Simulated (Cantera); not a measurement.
Input: 1 mol Al, 0.17 mol CO₂, a varied amount of N₂, equilibrated at 1.00 bar.

Method: chemical equilibrium by Gibbs-energy minimisation in Cantera with the NASA 1993 tables (ideal gas, pure condensed phases). Candidate condensed phases: Al, AlN, Al₂O₃, C; 32 gas species. Mutual solubility and eutectic melting of coexisting phases are not modelled. Rates play no part.

Stable condensed phases, one row left out:

```
T in K \ n(N₂) in mol
         2.1 2.6 3.2   4 4.9 6.1 7.5 9.3  11  14  18  22  27
   1800    A   A   A   A   A   A   A   A   A   A   A   A   A
   1600    B   B   B   B   A   A   A   A   A   A   A   A   A
   1500    B   B   B   B   B   B   B   B   B   A   A   A   A
   1400    B   B   B   B   B   B   B   B   B   B   B   B   B
   1300    B   B   B   B   B   B   B   B   B   B   B   B   B
   1200    B   B   B   B   B   B   B   B   B   B   B   B   B
   1100    B   B   B   B   B   B   B   B   B   B   B   B   B
   1000    B   B   B   B   B   B   B   B   B   B   B   B   B
```

A: AlN + Al₂O₃; B: AlN + Al₂O₃ + C.

Q: Give the row for 1700 K.

A: 2.1: AlN + Al₂O₃; 2.6: AlN + Al₂O₃; 3.2: AlN + Al₂O₃; 4: AlN + Al₂O₃; 4.9: AlN + Al₂O₃; 6.1: AlN + Al₂O₃; 7.5: AlN + Al₂O₃; 9.3: AlN + Al₂O₃; 11: AlN + Al₂O₃; 14: AlN + Al₂O₃; 18: AlN + Al₂O₃; 22: AlN + Al₂O₃; 27: AlN + Al₂O₃.
